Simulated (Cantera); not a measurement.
A perfectly stirred reactor is fed with 3.51 % C2H4, 20.3 % O2, 76.2 % N2, equivalence ratio 0.52, at 7500 Torr; it is adiabatic with a 300 K inlet, and is followed from long to short residence time, starting on the burning branch (τ in s: 0.41, 0.16, 0.06, 0.023, 0.0087, 0.0033, 0.0013, 0.00048, 0.00018, 7e-05, 2.7e-05, 1e-05).

Detailed kinetics in Cantera: GRI-Mech 3.0 (53 species, 325 reactions). GRI-Mech 3.0 was tuned for natural gas; its chemistry of ethylene as a main component is partial and can be far from experiment.

x: mole fraction; the columns are a selection and need not sum to one.

| τ (s) | T (K) | x C2H4 | x O2 | x CH3 | x NO | x CH2O | x CO2 |
|---|---|---|---|---|---|---|---|
| 0.41 | 1647 | 1.77e-6 | 0.0973 | 1.82e-8 | 5.87e-6 | 9.66e-8 | 0.0702 |
| 0.16 | 1646 | 3.64e-6 | 0.0973 | 4.61e-8 | 4.61e-6 | 2.03e-7 | 0.0701 |
| 0.060 | 1645 | 7.35e-6 | 0.0974 | 1.20e-7 | 4.28e-6 | 4.27e-7 | 0.0700 |
| 0.023 | 1643 | 1.42e-5 | 0.0975 | 3.00e-7 | 4.34e-6 | 8.72e-7 | 0.0698 |
| 0.0087 | 1638 | 2.72e-5 | 0.0977 | 7.43e-7 | 4.37e-6 | 1.81e-6 | 0.0693 |
| 0.0033 | 1630 | … | 0.0982 | … | … | … | 0.0683 |
| 0.0013 | 1613 | … | 0.0991 | … | … | … | 0.0663 |
| 0.00048 | 1565 | 0.000246 | 0.102 | 1.15e-5 | 1.20e-6 | 2.50e-5 | 0.0605 |
| 0.00018 | 300 | 0.0351 | 0.203 | <1e-12 | <1e-12 | <1e-12 | <1e-12 |
| 7.0e-5 | 300 | 0.0351 | 0.203 | <1e-12 | <1e-12 | <1e-12 | <1e-12 |
| 2.7e-5 | 300 | 0.0351 | 0.203 | <1e-12 | <1e-12 | <1e-12 | <1e-12 |
| 1.0e-5 | 300 | 0.0351 | 0.203 | <1e-12 | <1e-12 | <1e-12 | <1e-12 |

Fill in the missing entries.


- 0.0033, x C2H4: 5.20e-5
- 0.0033, x CH3: 1.80e-6
- 0.0033, x NO: 3.92e-6
- 0.0033, x CH2O: 3.85e-6
- 0.0013, x C2H4: 9.99e-5
- 0.0013, x CH3: 4.17e-6
- 0.0013, x NO: 2.85e-6
- 0.0013, x CH2O: 8.45e-6
